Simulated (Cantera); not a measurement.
Input (Python, Cantera):

```python
import numpy as np
import cantera as ct

gas = ct.Solution("gri30.yaml")
gas.TPX = 1998, 13332, {'CH4': 1, 'CO2': 4.8, 'H2': 0.47, 'N2': 0.21}
reactor = ct.IdealGasConstPressureReactor(gas, energy="off", clone=False)
net = ct.ReactorNet([reactor])
net.rtol, net.atol = 1e-08, 1e-18
show = ['CH4', 'CO2', 'H2', 'CH2', 'CO', 'CH3', 'H2O2']
times = np.geomspace(4e-05, 6, 14)

steps = ct.SolutionArray(gas, extra=["t"])
rows = []
print(f"{'t/s':>10s}{'T/K':>9s}{'P/Pa':>11s}" + "".join(f"{s:>11s}" for s in show))
for t in times:
    while net.time < t:
        t_next = net.step()
        steps.append(gas.state, t=t_next)
    rows.append([np.interp(t, steps.t, y) for y in (steps.T, steps.P, *steps(*show).X.T)])
    print(f"{t:10.3e}{rows[-1][0]:9.1f}{rows[-1][1]:11.4g}" + "".join(f"{x:11.3e}" for x in rows[-1][2:]))
rate = np.gradient(steps.T, steps.t)
print("integrator steps:", len(steps.t))
if steps.T.max() > steps.T[0] + 200:
    print(f"time of steepest temperature rise: {steps.t[rate.argmax()]:.4e} s")
gas.TPX = 1998, 13332, {'CH4': 1, 'CO2': 4.8, 'H2': 0.47, 'N2': 0.21}
gas.equilibrate("TP")
print(f"equilibrium (TP): T = {gas.T:.1f} K  " + "  ".join(f"{s} {gas[s].X[0]:.3e}" for s in show))
```

Output:

```
       t/s      T/K       P/Pa        CH4        CO2         H2        CH2         CO        CH3       H2O2
 4.000e-05   1998.0  1.333e+04  1.528e-01  7.400e-01  7.302e-02  5.791e-07  1.702e-04  1.377e-03  5.616e-13
 1.001e-04   1998.0  1.333e+04  1.500e-01  7.384e-01  7.388e-02  2.964e-06  8.513e-04  3.304e-03  9.866e-13
 2.503e-04   1998.0  1.333e+04  1.383e-01  7.291e-01  7.970e-02  1.053e-05  5.380e-03  6.599e-03  2.431e-12
 6.260e-04   1998.0  1.333e+04  9.875e-02  6.832e-01  1.083e-01  1.528e-05  2.924e-02  6.784e-03  7.343e-12
 1.566e-03   1998.0  1.333e+04  5.038e-02  5.869e-01  1.243e-01  1.210e-05  9.298e-02  3.835e-03  1.837e-11
 3.916e-03   1998.0  1.333e+04  1.660e-02  4.585e-01  8.464e-02  9.624e-06  2.017e-01  1.660e-03  4.783e-11
 9.795e-03   1998.0  1.333e+04  3.308e-03  3.546e-01  5.120e-02  8.141e-06  3.048e-01  5.600e-04  1.152e-10
 2.450e-02   1998.0  1.333e+04  1.820e-03  2.902e-01  6.510e-02  4.279e-06  3.825e-01  3.043e-04  9.872e-11
 6.128e-02   1998.0  1.333e+04  5.145e-04  2.474e-01  8.074e-02  8.133e-07  4.351e-01  7.568e-05  7.302e-11
 1.533e-01   1998.0  1.333e+04  2.235e-07  2.405e-01  8.344e-02  6.919e-10  4.430e-01  4.818e-08  1.493e-10
 3.834e-01   1998.0  1.333e+04  1.019e-12  2.405e-01  8.335e-02  6.159e-15  4.429e-01  3.055e-13  2.675e-10
 9.590e-01   1998.0  1.333e+04  1.006e-12  2.405e-01  8.334e-02  6.167e-15  4.429e-01  3.039e-13  2.711e-10
 2.399e+00   1998.0  1.333e+04  1.006e-12  2.405e-01  8.334e-02  6.168e-15  4.429e-01  3.039e-13  2.711e-10
 6.000e+00   1998.0  1.333e+04  1.006e-12  2.405e-01  8.334e-02  6.168e-15  4.429e-01  3.039e-13  2.711e-10
integrator steps: 1832
equilibrium (TP): T = 1998.0 K  CH4 1.091e-12  CO2 2.405e-01  H2 8.334e-02  CH2 6.534e-15  CO 4.429e-01  CH3 3.295e-13  H2O2 2.711e-10
```

Detailed kinetics in Cantera: GRI-Mech 3.0 (53 species, 325 reactions).
